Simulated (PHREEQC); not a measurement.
**Brackish or sea water: an equilibrium model**

A made-up water analysis in mmol/kgw, 90 °C, pH 6.43: Na 536; K 39.2; Ca 0.951; Mg 20.4; Cl 582; S(6) 15.1; Alkalinity (meq/kgw) 0.0188; Sr 4.6; Ba 0.02.

Valence states are taken as typed.

Computed with PHREEQC (Pitzer model, pitzer.dat).

No solid was allowed to form.

Q: Estimate the activity of water.

A: activity of water 0.981.

Q: In which forms is C present?

A: HCO3- 70 %, CO2 30 % of the C.

Examples of supersaturated solids here: Barite, Celestite. Others may be too. Constants without temperature data keep their 25 °C values here.
